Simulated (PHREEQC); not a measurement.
PHREEQC input (ion-association model, wateq4f.dat):

```
SOLUTION 1
  temp 18
  units mmol/kgw
  pH 2.93
  pe 9.5
  Na 34.4
  K 0.154
  Ca 6.89
  Mg 2.43
  Cl 17.3
  S(6) 19.8
  O(0) 0.0132
  B 0.0223
  Zn 1.52
END
```

Output (species under 1e-10 mol/kgw left out):

```
Initial solution 1.

-----------------------------Solution composition------------------------------

	Elements           Molality       Moles

	B                 2.230e-05   2.230e-05
	Ca                6.890e-03   6.890e-03
	Cl                1.730e-02   1.730e-02
	K                 1.540e-04   1.540e-04
	Mg                2.430e-03   2.430e-03
	Na                3.440e-02   3.440e-02
	O(0)              1.320e-05   1.320e-05
	S(6)              1.980e-02   1.980e-02
	Zn                1.520e-03   1.520e-03

----------------------------Description of solution----------------------------

                                       pH  =   2.930
                                       pe  =   9.500
                        Activity of water  =   0.999
                 Ionic strength (mol/kgw)  =   7.008e-02
                       Mass of water (kg)  =   1.000e+00
                 Total alkalinity (eq/kg)  =  -2.157e-03
                       Temperature (°C)  =  18.00
                  Electrical balance (eq)  =   1.491e-03
 Percent error, 100*(Cat-|An|)/(Cat+|An|)  =   1.54
                               Iterations  =   5
                                  Total H  = 1.110147e+02
                                  Total O  = 5.558550e+01

---------------------------------Redox couples---------------------------------

	Redox couple             pe  Eh (volts)

	O(-2)/O(0)          17.8908      1.0335

----------------------------Distribution of species----------------------------

                                               Log       Log       Log    mole V
   Species          Molality    Activity  Molality  Activity     Gamma  cm³/mol

   H+              1.396e-03   1.175e-03    -2.855    -2.930    -0.075      0.00
   H2O             5.551e+01   9.987e-01     1.744    -0.001     0.000     18.04
B             2.230e-05
   H3BO3           2.230e-05   2.266e-05    -4.652    -4.645     0.007     (0)
Ca            6.890e-03
   Ca+2            4.633e-03   2.018e-03    -2.334    -2.695    -0.361     (0)
   CaSO4           2.239e-03   2.276e-03    -2.650    -2.643     0.007     (0)
   CaHSO4+         1.797e-05   1.444e-05    -4.746    -4.840    -0.095     (0)
Cl            1.730e-02
   Cl-             1.729e-02   1.369e-02    -1.762    -1.864    -0.101     (0)
   ZnCl+           1.362e-05   1.084e-05    -4.866    -4.965    -0.099     (0)
   ZnCl2           1.486e-07   1.510e-07    -6.828    -6.821     0.007     (0)
   ZnCl3-          2.791e-09   2.222e-09    -8.554    -8.653    -0.099     (0)
   ZnOHCl          1.531e-10   1.556e-10    -9.815    -9.808     0.007     (0)
K             1.540e-04
   K+              1.486e-04   1.176e-04    -3.828    -3.929    -0.101     (0)
   KSO4-           5.433e-06   4.407e-06    -5.265    -5.356    -0.091     (0)
Mg            2.430e-03
   Mg+2            1.598e-03   7.180e-04    -2.796    -3.144    -0.347     (0)
   MgSO4           8.319e-04   8.455e-04    -3.080    -3.073     0.007     (0)
Na            3.440e-02
   Na+             3.344e-02   2.694e-02    -1.476    -1.570    -0.094     (0)
   NaSO4-          9.611e-04   7.795e-04    -3.017    -3.108    -0.091     (0)
O(0)          1.320e-05
   O2              6.600e-06   6.707e-06    -5.180    -5.173     0.007     (0)
S(6)          1.980e-02
   SO4-2           1.434e-02   6.042e-03    -1.844    -2.219    -0.375     (0)
   CaSO4           2.239e-03   2.276e-03    -2.650    -2.643     0.007     (0)
   NaSO4-          9.611e-04   7.795e-04    -3.017    -3.108    -0.091     (0)
   MgSO4           8.319e-04   8.455e-04    -3.080    -3.073     0.007     (0)
   HSO4-           7.423e-04   5.951e-04    -3.129    -3.225    -0.096     (0)
   ZnSO4           5.325e-04   5.412e-04    -3.274    -3.267     0.007     (0)
   Zn(SO4)2-2      6.732e-05   2.808e-05    -4.172    -4.552    -0.380     (0)
   CaHSO4+         1.797e-05   1.444e-05    -4.746    -4.840    -0.095     (0)
   KSO4-           5.433e-06   4.407e-06    -5.265    -5.356    -0.091     (0)
Zn            1.520e-03
   Zn+2            9.064e-04   4.038e-04    -3.043    -3.394    -0.351     (0)
   ZnSO4           5.325e-04   5.412e-04    -3.274    -3.267     0.007     (0)
   Zn(SO4)2-2      6.732e-05   2.808e-05    -4.172    -4.552    -0.380     (0)
   ZnCl+           1.362e-05   1.084e-05    -4.866    -4.965    -0.099     (0)
   ZnCl2           1.486e-07   1.510e-07    -6.828    -6.821     0.007     (0)
   ZnCl3-          2.791e-09   2.222e-09    -8.554    -8.653    -0.099     (0)
   ZnOH+           2.718e-10   2.185e-10    -9.566    -9.661    -0.095     (0)
   ZnOHCl          1.531e-10   1.556e-10    -9.815    -9.808     0.007     (0)

------------------------------Saturation indices-------------------------------

  Phase               SI** log IAP   log K(291 K,   1 atm)

  Bianchite        -3.85     -5.62   -1.76  ZnSO4:6H2O
  Brucite         -14.60      2.71   17.32  Mg(OH)2
  Epsomite         -3.18     -5.37   -2.19  MgSO4:7H2O
  Goslarite        -3.60     -5.62   -2.02  ZnSO4:7H2O
  Gypsum           -0.33     -4.92   -4.58  CaSO4:2H2O
  H2(g)           -24.86    -27.98   -3.12  H2
  H2O(g)           -1.70     -0.00    1.70  H2O
  Halite           -5.00     -3.43    1.57  NaCl
  Mirabilite       -3.92     -5.36   -1.45  Na2SO4:10H2O
  O2(g)            -2.34     -5.17   -2.84  O2
  Portlandite     -20.18      3.16   23.35  Ca(OH)2
  Thenardite       -5.19     -5.36   -0.17  Na2SO4
  Zincite(c)       -9.06      2.47   11.53  ZnO
  Zincosite        -8.96     -5.61    3.35  ZnSO4
  Zn(OH)2-a        -9.99      2.46   12.45  Zn(OH)2
  Zn(OH)2-b        -9.29      2.46   11.75  Zn(OH)2
  Zn(OH)2-c        -9.74      2.46   12.20  Zn(OH)2
  Zn(OH)2-e        -9.04      2.46   11.50  Zn(OH)2
  Zn(OH)2-g        -9.25      2.46   11.71  Zn(OH)2
  Zn2(OH)2SO4     -10.65     -3.15    7.50  Zn2(OH)2SO4
  Zn2(OH)3Cl      -15.06      0.14   15.20  Zn2(OH)3Cl
  Zn3O(SO4)2      -28.87     -8.76   20.11  ZnO:2ZnSO4
  Zn4(OH)6SO4     -26.62      1.78   28.40  Zn4(OH)6SO4
  Zn5(OH)8Cl2     -35.76      2.74   38.50  Zn5(OH)8Cl2
  ZnCl2           -14.46     -7.12    7.34  ZnCl2
  ZnMetal         -48.80    -22.39   26.41  Zn
  ZnO(a)           -8.84      2.47   11.31  ZnO
  ZnSO4:H2O        -5.23     -5.61   -0.38  ZnSO4:H2O

**For a gas, SI = log10(fugacity). Fugacity = pressure * phi / 1 atm.
  For ideal gases, phi = 1.
```

No solid was allowed to form. Rows of some solids may be left out of the saturation table. Solids whose constants lack an enthalpy keep their 25 °C log K in the table.
